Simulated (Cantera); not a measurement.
Source: NASA polynomial tables (part measured, part estimated), evaluated in Cantera. Values are per mole of reaction as written; species without (g) are pure solids or liquids, kept so even where they would boil at 1 bar. TiO: taken at fixed stoichiometry.

**Question.** Between 300 and 2298 K, where is each reaction favourable under standard conditions?
- 5 TiO → 2 Ti + Ti3O5
- 2 Ti + 2 NO2(g) → N2O(g) + Ti2O3
- 3 Ti + 2 O3(g) → 3 TiO2

**Answer.** 
- 5 TiO → 2 Ti + Ti3O5: ΔG° is 249 kJ at 300 K and 197 kJ at 2298 K; it stays positive (K < 1). ΔH° is 210 kJ and ΔS° 6 J/K at 2298 K.
- 2 Ti + 2 NO2(g) → N2O(g) + Ti2O3: ΔG° is -1434 kJ at 300 K and -1025 kJ at 2298 K; it stays negative (K > 1). ΔH° is -1388 kJ and ΔS° -158 J/K at 2298 K.
- 3 Ti + 2 O3(g) → 3 TiO2: ΔG° is -2992 kJ at 300 K and -2200 kJ at 2298 K; it stays negative (K > 1). ΔH° is -2955 kJ and ΔS° -328 J/K at 2298 K.
